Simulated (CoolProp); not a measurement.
Vapour-liquid equilibrium of R134a (1) + CF3OCH3 (HFE-143m) (2) at 1.69 MPa; x and y are mole fractions of (1).

Values from CoolProp's multi-fluid Helmholtz-energy mixture model, Tillner-Roth 1994 and Akasaka 2012; pair parameters Bell 2016.

```csv
x,"bubble temperature, mixture model (K)","bubble temperature, Raoult's law (K)","y, mixture model","y, Raoult's law"
0.05,340.0,340.1,0.057,0.059
0.15,339.0,339.4,0.167,0.172
0.25,338.2,338.6,0.273,0.282
0.35,337.3,337.8,0.376,0.389
0.45,336.6,337.1,0.476,0.491
0.55,335.9,336.4,0.575,0.590
0.65,335.2,335.7,0.671,0.686
0.75,334.7,335.0,0.766,0.780
0.85,334.1,334.3,0.860,0.870
0.95,333.6,333.7,0.954,0.957
```

The largest gap from Raoult's law is -0.5 K in bubble temperature, at x = 0.45. No azeotrope shows between x = 0.05 and 0.95.

Pair parameters are fitted to limited data, so mixtures are less certain than the pure fluids.
